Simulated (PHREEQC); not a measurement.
PHREEQC input (ion-association model, phreeqc.dat):

```
SOLUTION 1
  temp 25
  units mol/kgw
  pH 7 charge
  K 0.0011
  Si 0.00031
  C(4) 4.9e-05
END
```

Output (species under 1e-08 mol/kgw left out):

```
Initial solution 1.

-----------------------------Solution composition------------------------------

	Elements           Molality       Moles

	C(4)              4.900e-05   4.900e-05
	K                 1.100e-03   1.100e-03
	Si                3.100e-04   3.100e-04

----------------------------Description of solution----------------------------

                                       pH  =  10.840      Charge balance
                                       pe  =   4.000
    Specific Conductance (µS/cm,  25°C)  = 224
                        Density (g/cm³)  =   0.99711
                               Volume (L)  =   1.00298
                        Activity of water  =   1.000
                 Ionic strength (mol/kgw)  =   1.140e-03
                       Mass of water (kg)  =   1.000e+00
                 Total alkalinity (eq/kg)  =   1.100e-03
                       Total CO2 (mol/kg)  =   4.900e-05
                       Temperature (°C)  =  25.00
                  Electrical balance (eq)  =  -3.213e-15
 Percent error, 100*(Cat-|An|)/(Cat+|An|)  =  -0.00
                               Iterations  =   8
                                  Total H  = 1.110141e+02
                                  Total O  = 5.550833e+01

----------------------------Distribution of species----------------------------

                                               Log       Log       Log    mole V
   Species          Molality    Activity  Molality  Activity     Gamma  cm³/mol

   OH-             7.277e-04   7.004e-04    -3.138    -3.155    -0.017     -4.11
   H2O             5.551e+01   1.000e+00     1.744    -0.000     0.000     18.07
C(4)          4.900e-05
   CO3-2           3.842e-05   3.308e-05    -4.415    -4.480    -0.065     -5.26
   HCO3-           1.058e-05   1.019e-05    -4.975    -4.992    -0.016     24.69
K             1.100e-03
   K+              1.100e-03   1.059e-03    -2.959    -2.975    -0.017      9.01
Si            3.100e-04
   H3SiO4-         2.819e-04   2.714e-04    -3.550    -3.566    -0.016     27.98
   H4SiO4          2.659e-05   2.660e-05    -4.575    -4.575     0.000     52.08
   H2SiO4-2        1.484e-06   1.278e-06    -5.829    -5.894    -0.065     (0)

------------------------------Saturation indices-------------------------------

  Phase               SI** log IAP   log K(298 K,   1 atm)

  Chalcedony       -1.02     -4.58   -3.55  SiO2
  CO2(g)           -8.01     -9.48   -1.47  CO2
  H2(g)           -29.73    -32.83   -3.10  H2
  H2O(g)           -1.50     -0.00    1.50  H2O
  O2(g)           -23.83    -26.72   -2.89  O2
  Quartz           -0.59     -4.58   -3.98  SiO2
  SiO2(a)          -1.86     -4.58   -2.71  SiO2

**For a gas, SI = log10(fugacity). Fugacity = pressure * phi / 1 atm.
  For ideal gases, phi = 1.
```

This is a speciation only: nothing precipitates in the calculation. Rows of some solids may be left out of the saturation table. The pe isn't typed and stays at its default of 4, so the indices of metals, sulfur and redox gases mean little. The printed conductance leaves out ions that have no diffusion coefficient in the database.
